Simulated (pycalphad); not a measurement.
CALPHAD calculation (pycalphad, COST 507 light-alloy database (1999)), 1 atm. The database dates from 1999; later assessments differ in places, in temperatures and in the compounds included. The system is extrapolated from its subsystems; higher-order compounds may be missing. Phase fractions are per mole of atoms. Kinetics are ignored, which matters at the lower temperatures.

### Question
Give the equilibrium state of Ti-1.333Si-17.02Mn (wt.%) at 902 °C.

### Answer
```
T = 1175.00 K, P = 101325 Pa, N = 1 mol of atoms
G = -65453 J/mol, H = 24411 J/mol, S = 76.48 J/(mol K)  (SER reference)
chemical potentials (J/mol): Ti -58671, Si -229443, Mn -77677
phase             fraction      x(Ti)      x(Si)      x(Mn)
BCC_A2              0.9977     0.8273     0.0222     0.1505
SI3TI5              0.0023     0.6320     0.3680       none
```

### Question
Give the equilibrium state of Ti-1.333Si-17.02Mn (wt.%) at 302 °C.

### Answer
hcp, fraction 0.615, with 0.16 Si, 0.04 Mn wt.%; ALPHA_TIMN, fraction 0.300, with no Si, 53.4 Mn wt.%; SITI3, fraction 0.085, with 16.4 Si, no Mn wt.%.

Database names, with the compositions (at.%) that they take in these runs: SI3TI5: Ti 63 Si 37; SITI3: Ti 75 Si 25; ALPHA_TIMN: Ti 50 Mn 50. BCC_A2 is bcc. An entry "none" or "no" means that the model of the phase leaves that element out.
